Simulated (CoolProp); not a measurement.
A simple Rankine cycle with R1234yf: condensing at 293.15 K, boiler at 1.65 MPa, turbine inlet 338.4 K, turbine efficiency 0.8, pump efficiency 0.6, no recuperator. Each further row changes one setting.

Values from CoolProp's reference Helmholtz-energy equation of state, Lemmon 2022.

```
case                             thermal efficiency (%)  net work (kJ/kg)  heat in (kJ/kg)  turbine exit temperature (K)  volume ratio over the turbine
-------------------------------  ----------------------  ----------------  ---------------  ----------------------------  -----------------------------
as stated                                             ?              13.5              175                             ?                           3.10
turbine inlet 358.4 K                                 ?              15.6                ?                             ?                              ?
condensing temperature 285.15 K                     9.2                 ?              186                         298.8                              ?
boiler pressure 1.15 MPa                            5.4              9.98              186                         319.3                           2.00
turbine efficiency 0.7                              6.6              11.6              175                         306.9                           3.13
```

Q: Some entries are withheld; supply them.

A: 
- as stated, thermal efficiency (%): 7.7
- as stated, turbine exit temperature (K): 305.1
- turbine inlet 358.4 K, thermal efficiency (%): 7.8
- turbine inlet 358.4 K, heat in (kJ/kg): 200
- turbine inlet 358.4 K, turbine exit temperature (K): 327.8
- turbine inlet 358.4 K, volume ratio over the turbine: 2.95
- condensing temperature 285.15 K, net work (kJ/kg): 17.0
- condensing temperature 285.15 K, volume ratio over the turbine: 3.96
